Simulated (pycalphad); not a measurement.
An equivalent pycalphad script:

```python
from pycalphad import Database, equilibrium, calculate, variables as v
import numpy as np
db = Database('COST507.tdb')
comps = ['TI', 'SI', 'VA']
phases = ['BCC_A2', 'DIAMOND_A4', 'HCP_A3', 'LIQUID', 'SI2TI', 'SI3TI5', 'SI4TI5', 'SITI', 'SITI3']
eq = equilibrium(db, comps, phases, {v.X('SI'): 0.1883, v.T: np.arange(2600, 499, -40), v.P: 101325, v.N: 1}, output=['HM', 'SM'])
```

Source of the numbers: pycalphad with the COST 507 light-alloy database (1999); pressure 1 atm. These are 1990s assessments: newer ones move some temperatures and phases. Phase fractions are per mole of atoms. Diffusion is slow at the low end, where real alloys seldom reach equilibrium.

Results at three of the temperatures:

```
T = 1280.00 K, P = 101325 Pa, N = 1 mol of atoms
G = -97645 J/mol, H = -7420 J/mol, S = 70.49 J/(mol K)  (SER reference)
chemical potentials (J/mol): Ti -64935, Si -238647
phase             fraction      x(Ti)      x(Si)
SITI3               0.7301     0.7500     0.2500
BCC_A2              0.2699     0.9786     0.0214
```

```
T = 800.00 K, P = 101325 Pa, N = 1 mol of atoms
G = -67518 J/mol, H = -23859 J/mol, S = 54.57 J/(mol K)  (SER reference)
chemical potentials (J/mol): Ti -32413, Si -218843
phase             fraction      x(Ti)      x(Si)
SITI3               0.7494     0.7500     0.2500
HCP_A3              0.2506     0.9962     0.0038
```

```
T = 520.00 K, P = 101325 Pa, N = 1 mol of atoms
G = -53865 J/mol, H = -31897 J/mol, S = 42.25 J/(mol K)  (SER reference)
chemical potentials (J/mol): Ti -17753, Si -209532
phase             fraction      x(Ti)      x(Si)
SITI3               0.7508     0.7500     0.2500
HCP_A3              0.2492     0.9976     0.0024
```

Changes of the phase set, refined by bisection:

```
T (°C)       phases above     phases below
--------  ---------------  ---------------
1608.1             LIQUID  LIQUID + SI3TI5
1340 ± 1  LIQUID + SI3TI5  BCC_A2 + SI3TI5
1170.1    BCC_A2 + SI3TI5   BCC_A2 + SITI3
866.3      BCC_A2 + SITI3   HCP_A3 + SITI3
```

Database names, with the compositions (at.%) that they take in these runs: SI3TI5: Ti 63 Si 36; SITI3: Ti 75 Si 25. BCC_A2 is bcc; HCP_A3 is hcp.
